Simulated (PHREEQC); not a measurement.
Dissolve 0.0029 mol/kgw NaH2PO4, 0.0019 mol/kgw Na2CO3 and 0.0021 mol/kgw KCl at 25 °C. Closed to the air; pH follows from the charge balance.

Computed with PHREEQC (ion-association model, wateq4f.dat).

```tsv
quantity	before	after
pH	7.43	6.90
ionic strength (mol/kgw)	0.0108	0.00802
HCO3- (mol/kgw)	0.00176	0.000753
CO2 (mol/kgw)	0.000132	0.000195
NaHCO3 (mol/kgw)	5.35e-6	1.68e-6
CO3-2 (mol/kgw)	3.04e-6	3.66e-7
SI of Nahcolite (NaHCO3)	-4.47	-4.97
SI of Halite (NaCl)	-6.53	-6.66
```

**Question.** Which change was made?
A. Na2CO3 from 0.0019 to 0.00095 mol/kgw
B. NaH2PO4 replaced by Na2SiF6 at the same molality
C. temperature from 25 to 75 °C
D. Na2CO3 from 0.0019 to 0.019 mol/kgw

**Answer.** A, Na2CO3 from 0.0019 to 0.00095 mol/kgw

This is a speciation only: nothing precipitates in the calculation. H3PO4, which wateq4f.dat lacks, is added to it with the constant of phreeqc.dat.
